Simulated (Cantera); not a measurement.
Input (Python, Cantera):

```python
import numpy as np
import cantera as ct

gas = ct.Solution("gri30.yaml")
gas.TPX = 998, 100000, {'C2H4': 0.025, 'O2': 0.035, 'N2': 1}
inlet = ct.Reservoir(gas, clone=True)

reactor = ct.IdealGasConstPressureReactor(gas, energy="off", clone=False)
exhaust = ct.Reservoir(gas, clone=True)
tau = [0.33, 0.18, 0.095, 0.051, 0.028, 0.015, 0.0081, 0.0044, 0.0024][0]
for a, b in ((inlet, reactor), (reactor, exhaust)):
    ct.MassFlowController(a, b, mdot=lambda t: reactor.mass / tau)
net = ct.ReactorNet([reactor])
show = ['C2H4', 'O2', 'C2H6', 'CH2O', 'HO2']

rows = []
print(f"{'tau/s':>10s}{'T/K':>9s}" + "".join(f"{s:>11s}" for s in show))
for tau in [0.33, 0.18, 0.095, 0.051, 0.028, 0.015, 0.0081, 0.0044, 0.0024]:
    net.initial_time = 0.0
    net.advance(30 * tau)
    before = gas.X
    net.advance(40 * tau)
    drift = np.max(np.abs(gas.X - before) / (gas.X + 1e-9))
    rows.append([gas.T, *gas[show].X, drift])
    print(f"{tau:10.3e}{gas.T:9.1f}" + "".join(f"{x:11.3e}" for x in gas[show].X))
```

Result:

```
     tau/s      T/K       C2H4         O2       C2H6       CH2O        HO2
 3.300e-01    998.0  6.753e-03  3.802e-03  1.777e-04  3.344e-04  1.363e-05
 1.800e-01    998.0  7.465e-03  4.828e-03  1.642e-04  4.034e-04  1.986e-05
 9.500e-02    998.0  8.362e-03  6.260e-03  1.432e-04  4.793e-04  2.956e-05
 5.100e-02    998.0  9.521e-03  8.243e-03  1.145e-04  5.542e-04  4.409e-05
 2.800e-02    998.0  1.129e-02  1.143e-02  7.665e-05  6.245e-04  6.662e-05
 1.500e-02    998.0  1.464e-02  1.770e-02  3.686e-05  6.891e-04  9.743e-05
 8.100e-03    998.0  1.829e-02  2.436e-02  1.841e-05  6.983e-04  1.120e-04
 4.400e-03    998.0  2.081e-02  2.869e-02  1.013e-05  6.014e-04  1.094e-04
 2.400e-03    998.0  2.213e-02  3.084e-02  6.062e-06  4.489e-04  1.012e-04
```

Computed with Cantera and GRI-Mech 3.0 (53 species, 325 reactions). GRI-Mech 3.0 was tuned for natural gas; its chemistry of ethylene as a main component is partial and can be far from experiment. The temperature is held fixed by assumption; the heat of reaction is taken as removed at once.
